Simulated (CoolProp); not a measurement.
A single-stage vapour-compression cycle with the fluid: evaporating at 198.15 K (dew point), condensing at 225.15 K (bubble point), superheat 5 K, subcooling 8 K, compressor efficiency 0.8, no pressure losses. The same conditions are run with several fluids, on thermodynamics alone (safety and materials aside).

The numbers come from the reference Helmholtz-energy equation of state of each fluid (CHF3 (R23): Penoncello 2003; nitrous oxide: Lemmon 2006; R143a: Lemmon and Jacobsen 2000; fluoroethane (R161): Wu 2012; chlorine: Thol 2021; C3F8 (R218): Lemmon 2006) in CoolProp.

Question: Rank CHF3 (R23), nitrous oxide, R143a, fluoroethane (R161), chlorine, C3F8 (R218) by cooling COP, highest first.

Answer: C3F8 (R218) (5.57), R143a (5.52), fluoroethane (R161) (5.41), CHF3 (R23) (5.32), nitrous oxide (5.23), chlorine (5.10)

| fluid | pressure ratio | discharge temperature (K) | refrigerating effect (kJ/kg) | volumetric capacity (kJ/m³) |
|---|---|---|---|---|
| CHF3 (R23) | 3.47 | 268.5 | 213 | 1390 |
| nitrous oxide | 3.29 | 283.6 | 329 | 1900 |
| R143a | 4.46 | 256.7 | 224 | 248 |
| fluoroethane (R161) | 4.94 | 278.2 | 431 | 153 |
| chlorine | 4.84 | 326.4 | 293 | 134 |
| C3F8 (R218) | 4.94 | 233.2 | 104 | 140 |
